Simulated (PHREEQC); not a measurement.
Part of a PHREEQC output (ion-association model, phreeqc.dat) (species under 1e-09 mol/kgw left out):

```
Initial solution 1.

-----------------------------Solution composition------------------------------

	Elements           Molality       Moles

	B                 2.700e-03   2.700e-03
	Cu(2)             2.100e-02   2.100e-02
	F                 1.080e-02   1.080e-02
	S(6)              2.100e-02   2.100e-02

----------------------------Description of solution----------------------------

                                       pH  =   2.759      Charge balance
                                       pe  =   4.000
    Specific Conductance (µS/cm,  25°C)  = 3367
                        Density (g/cm³)  =   1.00063
                               Volume (L)  =   1.00302
                        Activity of water  =   0.999
                 Ionic strength (mol/kgw)  =   5.558e-02
                       Mass of water (kg)  =   1.000e+00
                 Total alkalinity (eq/kg)  =  -1.080e-02
                       Temperature (°C)  =  25.00
                  Electrical balance (eq)  =   2.966e-15
 Percent error, 100*(Cat-|An|)/(Cat+|An|)  =   0.00
                               Iterations  =   9
                                  Total H  = 1.110216e+02
                                  Total O  = 5.559346e+01

----------------------------Distribution of species----------------------------

                                               Log       Log       Log    mole V
   Species          Molality    Activity  Molality  Activity     Gamma  cm³/mol

   H+              2.050e-03   1.741e-03    -2.688    -2.759    -0.071      0.00
   H2O             5.551e+01   9.993e-01     1.744    -0.000     0.000     18.07
B             2.700e-03
   BF4-            1.456e-03   1.187e-03    -2.837    -2.926    -0.089     (0)
   H3BO3           9.511e-04   9.633e-04    -3.022    -3.016     0.006     39.23
   BF3OH-          1.951e-04   1.590e-04    -3.710    -3.799    -0.089     (0)
   BF2(OH)2-       9.712e-05   7.916e-05    -4.013    -4.101    -0.089     (0)
   BF(OH)3-        4.947e-07   4.032e-07    -6.306    -6.394    -0.089     (0)
Cu(2)         2.100e-02
   Cu+2            1.360e-02   6.385e-03    -1.866    -2.195    -0.328    -26.10
   CuSO4           7.250e-03   7.344e-03    -2.140    -2.134     0.006     13.09
   CuF+            1.499e-04   1.222e-04    -3.824    -3.913    -0.089     (0)
   CuOH+           4.527e-08   3.664e-08    -7.344    -7.436    -0.092     (0)
   Cu2(OH)2+2      1.331e-09   5.875e-10    -8.876    -9.231    -0.355     (0)
F             1.080e-02
   HF              2.711e-03   2.746e-03    -2.567    -2.561     0.006     12.50
   BF4-            1.456e-03   1.187e-03    -2.837    -2.926    -0.089     (0)
   F-              1.307e-03   1.051e-03    -2.884    -2.978    -0.095     -1.12
   BF3OH-          1.951e-04   1.590e-04    -3.710    -3.799    -0.089     (0)
   CuF+            1.499e-04   1.222e-04    -3.824    -3.913    -0.089     (0)
   BF2(OH)2-       9.712e-05   7.916e-05    -4.013    -4.101    -0.089     (0)
   HF2-            1.359e-05   1.108e-05    -4.867    -4.956    -0.089     22.25
   BF(OH)3-        4.947e-07   4.032e-07    -6.306    -6.394    -0.089     (0)
S(6)          2.100e-02
   SO4-2           1.258e-02   5.633e-03    -1.900    -2.249    -0.349     15.28
   CuSO4           7.250e-03   7.344e-03    -2.140    -2.134     0.006     13.09
   HSO4-           1.170e-03   9.536e-04    -2.932    -3.021    -0.089     40.46

------------------------------Saturation indices-------------------------------

  Phase               SI** log IAP   log K(298 K,   1 atm)

  H2(g)           -13.57    -16.67   -3.10  H2
  H2O(g)           -1.50     -0.00    1.50  H2O
  O2(g)           -56.15    -59.04   -2.89  O2

**For a gas, SI = log10(fugacity). Fugacity = pressure * phi / 1 atm.
  For ideal gases, phi = 1.
```

What share of the S does its main species hold, and what mean charge does dissolved S carry?

SO4-2 holds 60 % of the S; over all its species the charge per S is -1.25.

Precipitation was switched off in this run. Complexes and solids missing from the database can't appear. Real BF4- forms and hydrolyses slowly; the run takes it at equilibrium. Rows of some solids may be left out of the saturation table. The pe isn't typed and stays at its default of 4, so the indices of metals, sulfur and redox gases mean little. The printed conductance leaves out ions that have no diffusion coefficient in the database.
